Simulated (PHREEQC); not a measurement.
PHREEQC input (ion-association model, phreeqc.dat):

```
SOLUTION 1
  temp 25
  units mol/kgw
  pH 7 charge
  N(-3) 0.09
  Si 0.0051
  Na 0.0102
  P 0.0015
  K 0.0045
END
```

Output (species under 1e-08 mol/kgw left out):

```
Initial solution 1.

-----------------------------Solution composition------------------------------

	Elements           Molality       Moles

	K                 4.500e-03   4.500e-03
	N(-3)             9.000e-02   9.000e-02
	Na                1.020e-02   1.020e-02
	P                 1.500e-03   1.500e-03
	Si                5.100e-03   5.100e-03

----------------------------Description of solution----------------------------

                                       pH  =  11.733      Charge balance
                                       pe  =   4.000
    Specific Conductance (µS/cm,  25°C)  = 2082
                        Density (g/cm³)  =   0.99739
                               Volume (L)  =   1.00530
                        Activity of water  =   0.998
                 Ionic strength (mol/kgw)  =   1.772e-02
                       Mass of water (kg)  =   1.000e+00
                 Total alkalinity (eq/kg)  =   1.032e-01
                       Temperature (°C)  =  25.00
                  Electrical balance (eq)  =  -2.674e-14
 Percent error, 100*(Cat-|An|)/(Cat+|An|)  =  -0.00
                               Iterations  =  10
                                  Total H  = 1.113051e+02
                                  Total O  = 5.553887e+01

----------------------------Distribution of species----------------------------

                                               Log       Log       Log    mole V
   Species          Molality    Activity  Molality  Activity     Gamma  cm³/mol

   OH-             6.250e-03   5.458e-03    -2.204    -2.263    -0.059     -3.99
   H2O             5.551e+01   9.980e-01     1.744    -0.001     0.000     18.07
K             4.500e-03
   K+              4.495e-03   3.927e-03    -2.347    -2.406    -0.059      9.10
   KHPO4-          5.202e-06   4.584e-06    -5.284    -5.339    -0.055     38.23
N(-3)         9.000e-02
   NH3             8.966e-02   9.003e-02    -1.047    -1.046     0.002     24.42
   NH4+            3.366e-04   2.924e-04    -3.473    -3.534    -0.061     18.05
Na            1.020e-02
   Na+             1.019e-02   8.952e-03    -1.992    -2.048    -0.056     -1.33
   NaHPO4-         1.186e-05   1.045e-05    -4.926    -4.981    -0.055     34.76
P             1.500e-03
   HPO4-2          1.000e-03   5.986e-04    -3.000    -3.223    -0.223      7.09
   PO4-3           4.829e-04   1.458e-04    -3.316    -3.836    -0.520    -22.40
   NaHPO4-         1.186e-05   1.045e-05    -4.926    -4.981    -0.055     34.76
   KHPO4-          5.202e-06   4.584e-06    -5.284    -5.339    -0.055     38.23
   H2PO4-          2.025e-08   1.784e-08    -7.694    -7.749    -0.055     33.32
Si            5.100e-03
   H3SiO4-         4.792e-03   4.195e-03    -2.319    -2.377    -0.058     28.07
   H2SiO4-2        2.557e-04   1.542e-04    -3.592    -3.812    -0.220     (0)
   H4SiO4          5.244e-05   5.265e-05    -4.280    -4.279     0.002     52.08

------------------------------Saturation indices-------------------------------

  Phase               SI** log IAP   log K(298 K,   1 atm)

  Chalcedony       -0.73     -4.28   -3.55  SiO2
  H2(g)           -31.51    -34.62   -3.10  H2
  H2O(g)           -1.50     -0.00    1.50  H2O
  NH3(g)           -2.84     -1.05    1.80  NH3
  O2(g)           -20.26    -23.15   -2.89  O2
  Quartz           -0.30     -4.28   -3.98  SiO2
  SiO2(a)          -1.57     -4.28   -2.71  SiO2

**For a gas, SI = log10(fugacity). Fugacity = pressure * phi / 1 atm.
  For ideal gases, phi = 1.
```

This is a speciation only: nothing precipitates in the calculation. Rows of some solids may be left out of the saturation table. The pe isn't typed and stays at its default of 4, so the indices of metals, sulfur and redox gases mean little. The printed conductance leaves out ions that have no diffusion coefficient in the database.
